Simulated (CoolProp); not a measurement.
A single-stage vapour-compression cycle with the fluid: evaporating at 297.15 K (dew point), condensing at 353.15 K (bubble point), superheat 10 K, subcooling 0 K, compressor efficiency 0.8, no pressure losses. The same conditions are run with several fluids, on thermodynamics alone (safety and materials aside).

Values from CoolProp's reference Helmholtz-energy equation of state of each fluid (R152A: Outcalt 1996; n-pentane: Thol 2019; acetone: Lemmon 2006; R365MFC: Lemmon 2016; R134a: Tillner-Roth 1994; R236EA: Rui 2013).

Problem. Rank R152A, n-pentane, acetone, R365MFC, R134a, R236EA by cooling COP, highest first.

Solution. acetone (3.61), n-pentane (3.25), R365MFC (3.15), R152A (2.97), R236EA (2.90), R134a (2.63)

| fluid | pressure ratio | discharge temperature (K) | refrigerating effect (kJ/kg) | volumetric capacity (kJ/m³) |
|---|---|---|---|---|
| R152A | 4.05 | 382.8 | 182 | 3090 |
| n-pentane | 5.59 | 355.3 | 247 | 473 |
| acetone | 7.32 | 393.6 | 425 | 290 |
| R365MFC | 6.45 | 353.2 | 125 | 407 |
| R134a | 4.08 | 372.7 | 99.5 | 2950 |
| R236EA | 5.04 | 355.1 | 91.2 | 1150 |

The compression ends wet for: R365MFC.
